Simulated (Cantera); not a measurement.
A perfectly stirred reactor is fed with 3.32 % C₂H₄, 20.3 % O₂, 76.4 % N₂, equivalence ratio 0.49, at 760 Torr; it is adiabatic with a 725 K inlet, and is followed from long to short residence time, starting on the burning branch (τ in s: 0.059, 0.023, 0.009, 0.0035, 0.0014, 0.00054, 0.00021, 8.2e-05, 3.2e-05).

Detailed kinetics in Cantera: GRI-Mech 3.0 (53 species, 325 reactions). GRI-Mech 3.0 was tuned for natural gas; its chemistry of ethylene as a main component is partial and can be far from experiment.

**Question.** Predict: blow-out, bracketed by the residence times tried; x(C₂H₄) at τ = 59.0 ms; x(O₂) at τ = 59.0 ms; x(C₂H) at τ = 59.0 ms; x(CO) at τ = 59.0 ms; x(HCO) at τ = 59.0 ms; x(C₂H₄) at τ = 1.40 ms; x(O₂) at τ = 1.40 ms; x(C₂H) at τ = 1.40 ms; x(CO) at τ = 1.40 ms; x(HCO) at τ = 1.40 ms.

**Answer.** 
```json
{
  "blow_out_bracketed_by_the_residence_times_tried": "burning at 82.0 µs, out at 32.0 µs",
  "x(C₂H₄) at τ = 59.0 ms": "4.10e-6",
  "x(O₂) at τ = 59.0 ms": "0.103",
  "x(C₂H) at τ = 59.0 ms": "2.87e-9",
  "x(CO) at τ = 59.0 ms": "0.000730",
  "x(HCO) at τ = 59.0 ms": "1.79e-8",
  "x(C₂H₄) at τ = 1.40 ms": "3.65e-5",
  "x(O₂) at τ = 1.40 ms": "0.104",
  "x(C₂H) at τ = 1.40 ms": "1.70e-8",
  "x(CO) at τ = 1.40 ms": "0.00644",
  "x(HCO) at τ = 1.40 ms": "9.84e-7"
}
```
